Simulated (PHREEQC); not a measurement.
Alkaline etch or developer

A solution holds 0.27 mol TMAH, 5.9e-06 mol H4SiO4 and 0.024 mol (CH3)4NCl per kg of water, at 25 °C. Closed to the air; pH follows from the charge balance.

Equilibrium calculation in PHREEQC: ion-association model, phreeqc.dat.

Each row changes one thing in this solution. This is a speciation only: nothing precipitates in the calculation.

| case | pH | ionic strength (mol/kgw) | H3SiO4- (mol/kgw) | H4SiO4 (mol/kgw) | SI of Quartz (SiO2) |
|---|---|---|---|---|---|
| as made | 13.26 | 0.294 | 1.43e-6 | 3.43e-10 | -5.45 |
| TMAH replaced by (CH3)4NF at the same molality | … | 0.294 | 2.32e-7 | 5.67e-6 | -1.23 |
| temperature from 25 to 70 °C | 12.04 | 0.294 | 2.01e-6 | 2.34e-9 | -5.19 |
| 0.014 mol/kgw KH2PO4 added | 13.20 | 0.349 | 1.53e-6 | 4.05e-10 | -5.37 |
| diluted 5-fold with water | 12.63 | … | 7.76e-7 | 9.77e-10 | … |
| (CH3)4NCl from 0.024 to 0.12 mol/kgw | 13.25 | 0.390 | … | 3.28e-10 | -5.45 |
| H4SiO4 from 5.9e-06 to 1.18e-06 mol/kgw | 13.26 | 0.294 | 2.86e-7 | 6.86e-11 | -6.14 |

What belongs in the gaps?


- TMAH replaced by (CH3)4NF at the same molality, pH: 8.25
- diluted 5-fold with water, ionic strength (mol/kgw): 0.0588
- diluted 5-fold with water, SI of Quartz (SiO2): -5.02
- (CH3)4NCl from 0.024 to 0.12 mol/kgw, H3SiO4- (mol/kgw): 1.40e-6

Complexes and solids missing from the database can't appear. (CH3)4N+ isn't in the database: it is added as a free cation with an ion size of 4 Å. Away from 25 °C the constants follow the database's enthalpies or fits; those with neither stay at their 25 °C values.
